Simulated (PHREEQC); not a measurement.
Predominance of As at 40 °C: total As 0.0006 mol/kgw, in an inert sodium salt; pH is set by adding NaOH or an inert acid, and the ionic strength runs from 0.012 to 0.46 mol/kgw over the map. No CO2 enters from the air. The second axis is pe, inside the stability field of water, with full redox equilibrium. Only these solids could form: Arsenolite, As_native.  Each point names the form that holds most of the As.

The numbers come from PHREEQC with the ion-association model, wateq4f.dat.

Question: At pe = 9.5, how does the predominant form change with pH (grid from 1 to 9, step 1)?

Answer: H3AsO4 (aq) at pH 1 to 2; H2AsO4- at pH 3 to 6; HAsO4-2 at pH 7 to 9.

Question: At pe = 14, how does the predominant form change with pH (grid from 1 to 5, step 1)?

Answer: H3AsO4 (aq) at pH 1 to 2; H2AsO4- at pH 3 to 5.

Phases and species missing from the database can't appear, and slow reactions may keep a real system off this map. Constants without temperature data keep their 25 °C values here.
